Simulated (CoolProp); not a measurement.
A simple Rankine cycle with R1234ze(E): condensing at 307.15 K, boiler at 3.09 MPa, turbine inlet 379.2 K, turbine efficiency 0.8, pump efficiency 0.8, no recuperator. Each further row changes one setting.

Values from CoolProp's reference Helmholtz-energy equation of state, Thol 2016.

```json
[
 {"case": "as stated", "thermal efficiency (%)": "10.5", "net work (kJ/kg)": "19.8", "heat in (kJ/kg)": "189", "turbine exit temperature (K)": "316.6", "volume ratio over the turbine": "6.20"},
 {"case": "turbine inlet 399.2 K", "thermal efficiency (%)": "10.9", "net work (kJ/kg)": "24.1", "heat in (kJ/kg)": "222", "turbine exit temperature (K)": "345.0", "volume ratio over the turbine": "5.43"},
 {"case": "condensing temperature 299.15 K", "thermal efficiency (%)": "11.6", "net work (kJ/kg)": "23.3", "heat in (kJ/kg)": "200", "turbine exit temperature (K)": "310.2", "volume ratio over the turbine": "7.88"},
 {"case": "boiler pressure 2.16 MPa", "thermal efficiency (%)": "8.9", "net work (kJ/kg)": "18.9", "heat in (kJ/kg)": "212", "turbine exit temperature (K)": "339.7", "volume ratio over the turbine": "3.62"},
 {"case": "turbine efficiency 0.7", "thermal efficiency (%)": "9.0", "net work (kJ/kg)": "17.0", "heat in (kJ/kg)": "189", "turbine exit temperature (K)": "319.3", "volume ratio over the turbine": "6.29"}
]
```
